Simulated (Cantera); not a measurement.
What does this Cantera script print?

```python
import numpy as np
import cantera as ct

gas = ct.Solution("gri30.yaml")
gas.TPX = 1100, 1000000, {'C2H6': 0.0057, 'O2': 0.021, 'N2': 1}
reactor = ct.IdealGasConstPressureReactor(gas, energy="off", clone=False)
net = ct.ReactorNet([reactor])
net.rtol, net.atol = 1e-08, 1e-18
show = ['C2H6', 'O2', 'C2H2', 'O', 'H2O', 'N2O', 'CH3']
times = np.geomspace(3e-05, 20, 14)

steps = ct.SolutionArray(gas, extra=["t"])
rows = []
print(f"{'t/s':>10s}{'T/K':>9s}{'P/Pa':>11s}" + "".join(f"{s:>11s}" for s in show))
for t in times:
    while net.time < t:
        t_next = net.step()
        steps.append(gas.state, t=t_next)
    rows.append([np.interp(t, steps.t, y) for y in (steps.T, steps.P, *steps(*show).X.T)])
    print(f"{t:10.3e}{rows[-1][0]:9.1f}{rows[-1][1]:11.4g}" + "".join(f"{x:11.3e}" for x in rows[-1][2:]))
rate = np.gradient(steps.T, steps.t)
print("integrator steps:", len(steps.t))
if steps.T.max() > steps.T[0] + 200:
    print(f"time of steepest temperature rise: {steps.t[rate.argmax()]:.4e} s")
gas.TPX = 1100, 1000000, {'C2H6': 0.0057, 'O2': 0.021, 'N2': 1}
gas.equilibrate("TP")
print(f"equilibrium (TP): T = {gas.T:.1f} K  " + "  ".join(f"{s} {gas[s].X[0]:.3e}" for s in show))
```

Output:

```
       t/s      T/K       P/Pa       C2H6         O2       C2H2          O        H2O        N2O        CH3
 3.000e-05   1100.0      1e+06  5.552e-03  2.045e-02  2.036e-17  1.439e-12  2.367e-10  7.021e-16  1.914e-08
 8.416e-05   1100.0      1e+06  5.552e-03  2.045e-02  6.588e-16  3.669e-12  1.801e-09  1.050e-14  4.516e-08
 2.361e-04   1100.0      1e+06  5.552e-03  2.045e-02  1.832e-14  7.965e-12  1.312e-08  1.653e-13  8.098e-08
 6.624e-04   1100.0      1e+06  5.551e-03  2.045e-02  3.455e-13  1.457e-11  9.840e-08  2.208e-12  8.574e-08
 1.858e-03   1100.0      1e+06  5.549e-03  2.045e-02  5.171e-12  2.752e-11  8.659e-07  2.213e-11  5.884e-08
 5.213e-03   1100.0      1e+06  5.532e-03  2.044e-02  2.196e-10  7.996e-11  1.207e-05  1.849e-10  3.190e-08
 1.462e-02   1100.0      1e+06  5.210e-03  2.028e-02  7.462e-08  7.553e-10  2.863e-04  1.605e-09  1.475e-08
 4.103e-02   1100.0      1e+06  3.934e-07  5.340e-03  6.249e-06  1.296e-07  1.579e-02  6.087e-08  1.977e-07
 1.151e-01   1100.0      1e+06  2.904e-10  3.533e-03  1.208e-09  9.329e-08  1.646e-02  1.982e-07  4.779e-09
 3.229e-01   1100.0      1e+06  2.302e-14  2.169e-03  2.320e-14  3.969e-08  1.655e-02  3.817e-07  3.460e-11
 9.058e-01   1100.0      1e+06  1.456e-20  1.323e-03  1.024e-18  8.552e-09  1.659e-02  4.761e-07  1.929e-14
 2.541e+00   1100.0      1e+06  1.164e-27  1.066e-03  2.101e-21  1.071e-09  1.660e-02  3.776e-07  3.841e-18
 7.129e+00   1100.0      1e+06  1.847e-32  1.023e-03  2.147e-22  8.392e-11  1.661e-02  1.363e-07  2.779e-21
 2.000e+01   1100.0      1e+06  2.369e-39  1.020e-03  4.079e-23  2.277e-11  1.661e-02  6.907e-09  5.545e-25
integrator steps: 3046
equilibrium (TP): T = 1100.0 K  C2H6 1.516e-69  O2 1.017e-03  C2H2 8.559e-54  O 2.533e-11  H2O 1.661e-02  N2O 1.742e-09  CH3 2.955e-40
```

Detailed kinetics in Cantera: GRI-Mech 3.0 (53 species, 325 reactions). The temperature is held fixed by assumption; the heat of reaction is taken as removed at once.
